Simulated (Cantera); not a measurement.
Cantera with NASA thermochemical tables; ideal gases at 1 bar, condensed phases pure. Values are per mole of reaction as written; species without (g) are pure solids or liquids, kept so even where they would boil at 1 bar.

7 Hg(g) + N₂O(g) + 3 H₂O₂(g) = 2 NH₃(g) + 7 HgO

| T (K) | ΔH° (kJ) | ΔS° (J/K) | ΔG° (kJ) | log10 K |
|---|---|---|---|---|
| 448 | -817.3 | -1237.5 | -262.9 | 30.65 |
| 498 | -812.3 | -1227.0 | -201.3 | 21.11 |
| 548 | … | … | … | … |
| 598 | -801.4 | -1207.1 | -79.6 | 6.95 |
| 648 | -795.5 | -1197.6 | -19.5 | 1.57 |
| 698 | … | … | … | … |
| 748 | … | … | … | … |
| 798 | -776.6 | -1171.4 | 158.2 | -10.35 |
| 848 | -769.9 | -1163.3 | 216.5 | -13.34 |
| 898 | … | … | … | … |
| 948 | -756.3 | -1148.1 | 332.1 | -18.30 |

### Question
Some entries are withheld; supply them.

### Answer

- 548, ΔH° (kJ): -807.0
- 548, ΔS° (J/K): -1216.9
- 548, ΔG° (kJ): -140.2
- 548, log10 K: 13.36
- 698, ΔH° (kJ): -789.4
- 698, ΔS° (J/K): -1188.5
- 698, ΔG° (kJ): 40.2
- 698, log10 K: -3.01
- 748, ΔH° (kJ): -783.1
- 748, ΔS° (J/K): -1179.8
- 748, ΔG° (kJ): 99.4
- 748, log10 K: -6.94
- 898, ΔH° (kJ): -763.2
- 898, ΔS° (J/K): -1155.6
- 898, ΔG° (kJ): 274.5
- 898, log10 K: -15.97
